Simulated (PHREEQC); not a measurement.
A made-up water analysis in mmol/kgw, 25 °C, pH 6.62, pe 9.1:

| constituent | mmol/kgw |
|---|---|
| Na | 0.541 |
| K | 0.183 |
| Ca | 1.1 |
| Mg | 0.475 |
| Cl | 0.473 |
| S(6) | 0.11 |
| Alkalinity (meq/kgw) | 3.23 |
| Ba | 0.02 |

Cl is adjusted to close the charge balance.
Valence states are taken as typed.

All values are PHREEQC results (ion-association model, phreeqc.dat), not measurements.

```yaml
ionic_strength: 0.00547 mol/kgw
specific_conductance: 378 µS/cm
```

| species | molality | activity | log γ |
|---|---|---|---|
| HCO3- | 0.00318 | 0.00295 | -0.033 |
| CO2 | 0.00159 | 0.00159 | 0.001 |
| Ca+2 | 0.00106 | 0.000778 | -0.134 |
| Na+ | 0.000540 | 0.000500 | -0.034 |
| Cl- | 0.000464 | 0.000429 | -0.035 |
| Mg+2 | 0.000457 | 0.000337 | -0.132 |
| K+ | 0.000183 | 0.000169 | -0.035 |
| SO4-2 | 9.42e-5 | 6.91e-5 | -0.135 |

Precipitation was switched off in this run. Examples of supersaturated solids here: Barite. Others may be too. Species that the database lacks are ignored.
